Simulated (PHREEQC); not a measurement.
PHREEQC input (ion-association model, wateq4f.dat):

```
SOLUTION 1
  temp 25
  units mmol/kgw
  pH 7 charge
  Na 45
  C(4) 1.91
  K 2.6
END
```

Output (species under 1e-12 mol/kgw left out):

```
Initial solution 1.

-----------------------------Solution composition------------------------------

	Elements           Molality       Moles

	C(4)              1.910e-03   1.910e-03
	K                 2.600e-03   2.600e-03
	Na                4.500e-02   4.500e-02

----------------------------Description of solution----------------------------

                                       pH  =  12.552      Charge balance
                                       pe  =   4.000
                        Activity of water  =   0.998
                 Ionic strength (mol/kgw)  =   4.843e-02
                       Mass of water (kg)  =   1.000e+00
                 Total alkalinity (eq/kg)  =   4.760e-02
                       Total CO2 (mol/kg)  =   1.910e-03
                       Temperature (°C)  =  25.00
                  Electrical balance (eq)  =  -1.193e-15
 Percent error, 100*(Cat-|An|)/(Cat+|An|)  =  -0.00
                               Iterations  =  10
                                  Total H  = 1.110562e+02
                                  Total O  = 5.555573e+01

----------------------------Distribution of species----------------------------

                                               Log       Log       Log    mole V
   Species          Molality    Activity  Molality  Activity     Gamma  cm³/mol

   OH-             4.378e-02   3.562e-02    -1.359    -1.448    -0.090     (0)
   H2O             5.551e+01   9.984e-01     1.744    -0.001     0.000     18.07
C(4)          1.910e-03
   CO3-2           1.369e-03   6.511e-04    -2.863    -3.186    -0.323     (0)
   NaCO3-          5.357e-04   4.449e-04    -3.271    -3.352    -0.081     (0)
   HCO3-           4.691e-06   3.895e-06    -5.329    -5.409    -0.081     (0)
   NaHCO3          7.948e-08   8.037e-08    -7.100    -7.095     0.005     (0)
   CO2             2.434e-12   2.461e-12   -11.614   -11.609     0.005     (0)
K             2.600e-03
   K+              2.600e-03   2.119e-03    -2.585    -2.674    -0.089     (0)
Na            4.500e-02
   Na+             4.446e-02   3.669e-02    -1.352    -1.435    -0.083     (0)
   NaCO3-          5.357e-04   4.449e-04    -3.271    -3.352    -0.081     (0)
   NaHCO3          7.948e-08   8.037e-08    -7.100    -7.095     0.005     (0)

------------------------------Saturation indices-------------------------------

  Phase               SI** log IAP   log K(298 K,   1 atm)

  CO2(g)          -10.14    -11.61   -1.47  CO2
  H2(g)           -33.10    -36.25   -3.15  H2
  H2O(g)           -1.51     -0.00    1.51  H2O
  Nahcolite        -6.30     -6.84   -0.55  NaHCO3
  Natron           -4.75     -6.06   -1.31  Na2CO3:10H2O
  O2(g)           -16.98    -19.87   -2.89  O2
  Thermonatrite    -6.18     -6.06    0.12  Na2CO3:H2O
  Trona           -12.11    -12.90   -0.80  NaHCO3:Na2CO3:2H2O

**For a gas, SI = log10(fugacity). Fugacity = pressure * phi / 1 atm.
  For ideal gases, phi = 1.
```

No solid was allowed to form. Rows of some solids may be left out of the saturation table. The pe isn't typed and stays at its default of 4, so the indices of metals, sulfur and redox gases mean little.
